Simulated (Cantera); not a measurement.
A perfectly stirred reactor is fed with C₂H₆ : O₂ : N₂ = 1 : 6.6 : 24.8 (molar parts), at 750 Torr; it is adiabatic with a 300 K inlet, and is followed from long to short residence time, starting on the burning branch (τ in s: 0.083, 0.035, 0.014, 0.006, 0.0025, 0.001, 0.00044, 0.00018, 7.6e-05, 3.2e-05, 1.3e-05, 5.5e-06).

Detailed kinetics in Cantera: GRI-Mech 3.0 (53 species, 325 reactions).

Q: What does this change do: 0.43 parts H2 added?

A: 
```json
[
 {"quantity": "blow-out, bracketed by the residence times tried", "before": "burning at 1.00 ms, out at 0.440 ms", "after": "burning at 0.440 ms, out at 0.180 ms"},
 {"quantity": "x(C₂H₆) at τ = 83.0 ms", "before": "3.34e-6", "after": "2.34e-6"},
 {"quantity": "x(O₂) at τ = 83.0 ms", "before": "0.0943", "after": "0.0871"},
 {"quantity": "x(C₂H₄) at τ = 83.0 ms", "before": "8.95e-6", "after": "6.52e-6"},
 {"quantity": "x(CO) at τ = 83.0 ms", "before": "0.000458", "after": "0.000422"},
 {"quantity": "x(NO) at τ = 83.0 ms", "before": "4.61e-6", "after": "7.50e-6"},
 {"quantity": "x(C₂H₆) at τ = 0.440 ms", "before": "0.0309", "after": "0.000148"},
 {"quantity": "x(O₂) at τ = 0.440 ms", "before": "0.204", "after": "0.0958"},
 {"quantity": "x(C₂H₄) at τ = 0.440 ms", "before": "<1e-12", "after": "6.93e-5"},
 {"quantity": "x(CO) at τ = 0.440 ms", "before": "<1e-12", "after": "0.0161"},
 {"quantity": "x(NO) at τ = 0.440 ms", "before": "<1e-12", "after": "1.22e-6"}
]
```
